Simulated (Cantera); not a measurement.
Input (Python, Cantera) and output of one run.

```python
import numpy as np
import cantera as ct

gas_names = """
    C CN CO CO2 C2 CCN CNC C2N2 C2O C3 C3O2 C4 C4N2 C5 N NCO NO NO2 NO3 N2 N2O O O2 O3 Si SiC SiC2 SiN
    SiO SiO2 Si2 Si2C Si2N Si3
""".split()
cond_names = """
    C(gr) Si(cr) Si(L) SiC(b) SiO2(Lqz) SiO2(hqz) SiO2(L) Si2N2O(s) Si3N4(a)
""".split()


def load(file, names, dense=False):
    # The tables refer to 1 bar. Condensed volumes are neglected.
    table = {s.name: s for s in ct.Species.list_from_file(file)}
    out = []
    for n in names:
        d = dict(table[n].input_data)
        d["thermo"] = dict(d["thermo"], **{"reference-pressure": 1e5})
        if dense:
            d["equation-of-state"] = {"model": "constant-volume", "density": "1e6 g/cm^3"}
        out.append(ct.Species.from_dict(d))
    return out


gas = ct.Solution(thermo="ideal-gas", species=load("nasa_gas.yaml", gas_names))
cond = {s.name: ct.Solution(thermo="fixed-stoichiometry", species=[s], name=s.name)
        for s in load("nasa_condensed.yaml", cond_names, dense=True)}
atoms = {
    'SiC': {'Si': 1, 'C': 1},
    'CO2': {'C': 1, 'O': 2},
    'N2': {'N': 2},
}
top_T = {'C(gr)': 4500, 'SiC(b)': 3050, 'Si2N2O(s)': 2100, 'Si3N4(a)': 2400}  # K; cautious upper limits of use, not melting points


def equilibrate(T, P, feed):
    n = {}
    for name, mol in feed.items():
        for a, k in atoms[name].items():
            n[a] = n.get(a, 0.0) + k * mol
    gas.TPX = T, P, n
    mass = sum(n.values()) * gas.mean_molecular_weight
    gas.equilibrate("TP")
    valid = [c for c in cond.values() if c.min_temp <= T <= top_T.get(c.name, c.max_temp)]
    mix = ct.Mixture([(gas, mass / gas.mean_molecular_weight)] + [(c, 0.0) for c in valid])
    mix.T, mix.P = T, P
    mix.equilibrate("TP", solver="vcs", rtol=1e-11, max_steps=5000)
    return mix


results = []
feed = {'SiC': 1, 'CO2': 0.85, 'N2': 1.3}  # mol
T = 1623.15  # K
for P in [0.1, 0.75, 5.6, 42, 320, 2400, 18000, 130000, 1000000]:
    mix = equilibrate(T, P, feed)
    results.append((T, P, feed, dict(zip(mix.species_names, mix.species_moles))))
    x = sorted(zip(gas.X, gas.species_names), reverse=True)
    print(f"T = {T:g} K  P = {P:g} Pa  gas = {mix.phase_moles(0):.4g} mol")
    print("   x: " + "  ".join(f"{s} {v:.3e}" for v, s in x if v > 1e-05))
    print("   condensed (mol): " + ("  ".join(f"{mix.phase(i).name} {mix.phase_moles(i):.4g}"
          for i in range(1, mix.n_phases) if mix.phase_moles(i) > 1e-12) or "none"))
```

Result:

```
T = 1623.15 K  P = 0.1 Pa  gas = 3.054 mol
   x: CO 4.263e-01  N2 4.257e-01  SiO 1.303e-01  Si 1.756e-02  Si2C 6.519e-05
   condensed (mol): SiC(b) 0.5478
T = 1623.15 K  P = 0.75 Pa  gas = 3.007 mol
   x: N2 4.323e-01  CO 4.252e-01  SiO 1.401e-01  Si 2.431e-03
   condensed (mol): SiC(b) 0.5713
T = 1623.15 K  P = 5.6 Pa  gas = 3.001 mol
   x: N2 4.332e-01  CO 4.250e-01  SiO 1.415e-01  Si 3.273e-04
   condensed (mol): SiC(b) 0.5745
T = 1623.15 K  P = 42 Pa  gas = 3 mol
   x: N2 4.333e-01  CO 4.250e-01  SiO 1.416e-01  Si 4.366e-05
   condensed (mol): SiC(b) 0.5749
T = 1623.15 K  P = 320 Pa  gas = 2.534 mol
   x: CO 5.491e-01  N2 4.211e-01  SiO 2.981e-02
   condensed (mol): SiC(b) 0.4585  Si2N2O(s) 0.233
T = 1623.15 K  P = 2400 Pa  gas = 2.44 mol
   x: CO 5.799e-01  N2 4.180e-01  SiO 2.078e-03
   condensed (mol): SiC(b) 0.435  Si2N2O(s) 0.28
T = 1623.15 K  P = 18000 Pa  gas = 2.001 mol
   x: CO 5.997e-01  N2 4.000e-01  SiO 2.790e-04  CO2 1.579e-05
   condensed (mol): C(gr) 0.6503  Si2N2O(s) 0.4997
T = 1623.15 K  P = 130000 Pa  gas = 2 mol
   x: CO 5.998e-01  N2 4.000e-01  CO2 1.141e-04  SiO 3.863e-05
   condensed (mol): C(gr) 0.6503  Si2N2O(s) 0.5
T = 1623.15 K  P = 1e+06 Pa  gas = 1.444 mol
   x: N2 7.468e-01  CO 2.530e-01  CO2 1.562e-04
   condensed (mol): C(gr) 1.485  SiO2(hqz) 0.5562  Si2N2O(s) 0.2219
```

Method: chemical equilibrium by Gibbs-energy minimisation in Cantera with the NASA 1993 tables (ideal gas, pure condensed phases). Mutual solubility and eutectic melting of coexisting phases are not modelled. The tables hold silica as quartz up to 1696 K and as liquid above; real silica turns to tridymite and cristobalite and melts near 1996 K.
